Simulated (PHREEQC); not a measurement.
Dissolve 98 mmol/kgw HI, 0.036 mmol/kgw MgBr2 and 0.38 mmol/kgw K2SO4 at 15 °C. Closed to the air; pH follows from the charge balance.

Model: ion-association model, wateq4f.dat, run in PHREEQC.

```json
[
 {"quantity": "pH", "before": "1.09", "after": "7.18"},
 {"quantity": "HSO4- (mol/kgw)", "before": "0.000287", "after": "1.77e-9"},
 {"quantity": "SO4-2 (mol/kgw)", "before": "9.24e-5", "after": "0.000377"},
 {"quantity": "KSO4- (mol/kgw)", "before": "1.52e-7", "after": "1.44e-6"},
 {"quantity": "MgSO4 (mol/kgw)", "before": "9.16e-8", "after": "1.71e-6"},
 {"quantity": "SI of Epsomite (MgSO4:7H2O)", "before": "-7.08", "after": "-5.81"},
 {"quantity": "SI of Brucite (Mg(OH)2)", "before": "-20.18", "after": "-7.71"}
]
```

Task: Which change was made?
A. temperature from 15 to 20 °C
B. HI from 0.098 to 0.49 mol/kgw
C. HI left out
D. temperature from 15 to 5 °C

Result: C, HI left out

This is a speciation only: nothing precipitates in the calculation.
